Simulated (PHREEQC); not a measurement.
## Nickel, zinc or cadmium bath (model solution)

Consider water at 25 °C with 0.011 mol/kgw Ni(NO3)2, 0.047 mol/kgw Na2SO4 and 0.069 mol/kgw NiCl2. Closed to the air; pH follows from the charge balance.

All values are PHREEQC results (ion-association model, wateq4f.dat), not measurements.

**Question.** Give the saturation index SI = log(IAP/K) of Ni4(OH)6SO4 (Ni4(OH)6SO4), Morenosite (NiSO4:7H2O), Ni(OH)2 (Ni(OH)2), Halite (NaCl), Mirabilite (Na2SO4:10H2O), before anything precipitates. Which could form?

**Answer.** Ni4(OH)6SO4 -5.82; Morenosite -1.64; Ni(OH)2 -0.74; Halite -3.81; Mirabilite -3.46. All of them are undersaturated. (pH 5.93.)

A positive SI says that a solid can form, not how fast.
